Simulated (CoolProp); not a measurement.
The fluid at 298.15 K and 2.03 MPa is throttled through a valve to 0.754 MPa with no heat exchange. The same conditions are run with several fluids, on thermodynamics alone (safety and materials aside).

Values from CoolProp's reference Helmholtz-energy equation of state of each fluid (cyclopropane: Polt 1992; R1234yf: Lemmon 2022; dodecamethylpentasiloxane (MD3M): Thol 2019; decamethylcyclopentasiloxane (D5): Thol 2019; R152A: Outcalt 1996). The equations of Platzer and Polt are older, rougher fits.

**Question.** Rank cyclopropane, R1234yf, dodecamethylpentasiloxane (MD3M), decamethylcyclopentasiloxane (D5), R152A by temperature change (K), highest first.

**Answer.** dodecamethylpentasiloxane (MD3M) (+0.6), decamethylcyclopentasiloxane (D5) (+0.5), cyclopropane (+0.2), R152A (+0.1), R1234yf (-0.0)

| fluid | final density (kg/m³) |
|---|---|
| cyclopropane | 619 |
| R1234yf | 1090 |
| dodecamethylpentasiloxane (MD3M) | 870 |
| decamethylcyclopentasiloxane (D5) | 954 |
| R152A | 900 |
